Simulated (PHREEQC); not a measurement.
PHREEQC input (Pitzer model, pitzer.dat):

```
SOLUTION 1
  temp 25
  units mol/kgw
  pH 7 charge
  Cl 1.9
  Li 1.7
  S(6) 0.0068
  K 0.0136
  Mg 0.1
END
```

Output (species under 1e-08 mol/kgw left out):

```
Initial solution 1.

-----------------------------Solution composition------------------------------

	Elements           Molality       Moles

	Cl                1.900e+00   1.900e+00
	K                 1.360e-02   1.360e-02
	Li                1.700e+00   1.700e+00
	Mg                1.000e-01   1.000e-01
	S(6)              6.800e-03   6.800e-03

----------------------------Description of solution----------------------------

                                       pH  =   6.434      Charge balance
                                       pe  =   4.000
    Specific Conductance (µS/cm,  25°C)  = 115141
                        Density (g/cm³)  =   1.04365
                               Volume (L)  =   1.03749
                        Activity of water  =   0.927
                 Ionic strength (mol/kgw)  =   2.020e+00
                       Mass of water (kg)  =   1.000e+00
                 Total alkalinity (eq/kg)  =   1.580e-16
                       Temperature (°C)  =  25.00
                  Electrical balance (eq)  =  -1.587e-14
 Percent error, 100*(Cat-|An|)/(Cat+|An|)  =  -0.00
                               Iterations  =  11
                         Gamma iterations  =   5
                      Osmotic coefficient  =   1.12298
                         Density of water  =   0.99704
                                  Total H  = 1.110124e+02
                                  Total O  = 5.553342e+01

----------------------------Distribution of species----------------------------

                                                    MacInnes  MacInnes
                                MacInnes       Log       Log       Log    mole V
   Species          Molality    Activity  Molality  Activity     Gamma  cm³/mol

   H+              2.378e-07   3.685e-07    -6.624    -6.434     0.190      0.00
   OH-             1.093e-07   2.548e-08    -6.961    -7.594    -0.632     -0.59
   H2O             5.551e+01   9.275e-01     1.744    -0.033     0.000     18.07
Cl            1.900e+00
   Cl-             1.900e+00   1.090e+00     0.279     0.037    -0.241     19.30
K             1.360e-02
   K+              1.360e-02   1.186e-02    -1.866    -1.926    -0.059     10.34
Li            1.700e+00
   Li+             1.700e+00   2.382e+00     0.230     0.377     0.147     -0.28
Mg            1.000e-01
   Mg+2            1.000e-01   5.685e-02    -1.000    -1.245    -0.245    -19.60
   MgOH+           1.546e-07   2.222e-07    -6.811    -6.653     0.157     (0)
S(6)          6.800e-03
   SO4-2           6.800e-03   2.080e-04    -2.167    -3.682    -1.515     21.32
   HSO4-           2.610e-08   7.300e-09    -7.583    -8.137    -0.553     41.41

------------------------------Saturation indices-------------------------------

  Phase               SI** log IAP   log K(298 K,   1 atm)

  Arcanite         -5.65     -7.53   -1.88  K2SO4
  Bischofite       -5.96     -1.37    4.59  MgCl2:6H2O
  Brucite          -5.55    -16.43  -10.88  Mg(OH)2
  Carnallite       -7.68     -3.26    4.42  KMgCl3:6H2O
  Epsomite         -3.31     -5.16   -1.85  MgSO4:7H2O
  H2O(g)           -1.54     -0.03    1.50  H2O
  Hexahydrite      -3.56     -5.12   -1.57  MgSO4:6H2O
  Kainite          -6.72     -6.91   -0.19  KMgClSO4:3H2O
  Kieserite        -4.69     -4.96   -0.27  MgSO4:H2O
  Leonhardite      -4.17     -5.06   -0.89  MgSO4:4H2O
  Leonite          -8.61    -12.59   -3.98  K2Mg(SO4)2:4H2O
  MgCl2_2H2O      -15.79     -1.24   14.56  MgCl2:2H2O
  MgCl2_4H2O       -8.28     -1.30    6.98  MgCl2:4H2O
  Misenite        -68.98    -79.78  -10.81  K8H6(SO4)7
  Pentahydrite     -3.81     -5.09   -1.28  MgSO4:5H2O
  Schoenite        -8.33    -12.66   -4.33  K2Mg(SO4)2:6H2O
  Sylvite          -2.79     -1.89    0.90  KCl

**For a gas, SI = log10(fugacity). Fugacity = pressure * phi / 1 atm.
  For ideal gases, phi = 1.
```

No solid was allowed to form. Rows of some solids may be left out of the saturation table. The pe isn't typed and stays at its default of 4, so the indices of metals, sulfur and redox gases mean little.
